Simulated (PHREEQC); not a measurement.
3.1 g of hydrous ferric oxide (600 m²/g; 0.2 weak and 0.005 strong sites per Fe, Dzombak-Morel constants, diffuse double layer) in 1 kg of water with 0.001 mol/kgw of an inert sodium salt and 0.0068 mol/kgw MgCl2 and 7.4e-06 mol/kgw CuSO4, at 25 °C; the pH is set by adding NaOH or the inert anion's acid. Oxygen is held at 0.21 atm. The system is closed to CO2. Precipitation was switched off in this run.

The series has 13 steps of pH, from 4 to 10.

Equilibrium calculation in PHREEQC: ion-association model, wateq4f.dat.

Question: Near which pH is half of the S sorbed, and on which side is more sorbed?

Answer: Near pH 7.3, with more sorbed at lower pH.

Question: Near which pH is half of the Cu sorbed, and on which side is more sorbed?

Answer: Near pH 4.3, with more sorbed at higher pH.

Along this series the solution becomes supersaturated in solids that the run did not let form, among them Brucite. The database's constant for dissolved Cu(OH)2 is higher than later reviews accept.
